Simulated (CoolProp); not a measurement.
The fluid at 293.15 K and 9.23 MPa is throttled through a valve to 5.35 MPa with no heat exchange. The same conditions are run with several fluids, on thermodynamics alone (safety and materials aside).

Model: reference Helmholtz-energy equation of state of each fluid (dodecamethylcyclohexasiloxane (D6): Colonna 2008; R1234ze(E): Thol 2016; hydrogen chloride: Thol 2018; R227EA: Lemmon 2016; R11: Jacobsen 1992), in CoolProp.

```json
[
 {"fluid": "dodecamethylcyclohexasiloxane (D6)", "temperature change (K)": "+1.7", "final density (kg/m³)": "984"},
 {"fluid": "R1234ze(E)", "temperature change (K)": "?", "final density (kg/m³)": "?"},
 {"fluid": "hydrogen chloride", "temperature change (K)": "-1.4", "final density (kg/m³)": "?"},
 {"fluid": "R227EA", "temperature change (K)": "?", "final density (kg/m³)": "?"},
 {"fluid": "R11", "temperature change (K)": "+1.7", "final density (kg/m³)": "?"}
]
```

Fill in the missing entries.


- R1234ze(E), temperature change (K): +0.8
- R1234ze(E), final density (kg/m³): 1200
- hydrogen chloride, final density (kg/m³): 856
- R227EA, temperature change (K): +0.7
- R227EA, final density (kg/m³): 1440
- R11, final density (kg/m³): 1500
